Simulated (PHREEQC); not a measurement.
A solution holds 0.00026 mol/kgw PbCl2, 0.00014 mol/kgw KBr and 0.0001 mol/kgw Na2SiF6, at 65 °C. Closed to the air; pH follows from the charge balance.

The numbers come from PHREEQC with the ion-association model, wateq4f.dat.

Task: Give the saturation index SI = log(IAP/K) of Pb(OH)2 (Pb(OH)2), Quartz (SiO2), SiO2(a) (SiO2), Matlockite (PbClF), before anything precipitates. Which could form?

Result: Pb(OH)2 -3.13; Quartz -0.54; SiO2(a) -1.58; Matlockite -1.69. All of them are undersaturated. (pH 3.75.)

At this temperature some constants are extrapolated from 25 °C, and those without enthalpy data are left unchanged. SiF6-2 is the database's only silicon fluoride.
